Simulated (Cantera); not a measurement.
Feed: 1 mol Si, 0.5 mol Br₂, 0.17 mol N₂, equilibrated at 998.15 K and 12000 Pa.

Cantera equilibrium calculation (NASA polynomials, part measured and part estimated; ideal gas, pure solids and liquids). Candidate condensed phases: Br₂, Si, Si₃N₄; 13 gas species. N₂ is the only nitrogen source here; it is nearly inert below about 1500 K, so the nitride shown seldom forms there in practice. The tables' values for SiBr₃ are old estimates; treat these amounts as uncertain. Equilibrium is a limit: real reactors are often held back by kinetics, nucleation or transport.

Base state: SiBr₄ 0.991, SiBr₂ 0.00490, SiBr₃ 0.00441 (mole fractions); condensed: Si(s) + Si₃N₄(s).

### Question
What changes in the equilibrium state with this change: Br₂ from 0.5 to 8.4 mol?

### Answer
```tsv
species	before	after
Br₂	2.00e-9	0.832
SiBr₄	0.991	0.131
N₂	<1e-9	0.0223
Br	7.25e-7	0.0148
SiBr₂	0.00490	<1e-9
SiBr₃	0.00441	2.86e-8
Si(s), mol	0.494	0
Si₃N₄(s), mol	0.0850	0
```

### Question
What changes in the equilibrium state with this change: pressure from 12000 Pa to 120 Pa?

### Answer
| species | before | after |
|---|---|---|
| SiBr₄ | 0.991 | 0.939 |
| SiBr₂ | 0.00490 | 0.0477 |
| SiBr₃ | 0.00441 | 0.0134 |
| Br | 7.25e-7 | 2.26e-5 |
| Si(s), mol | 0.494 | 0.488 |
| Si₃N₄(s), mol | 0.0850 | 0.0850 |
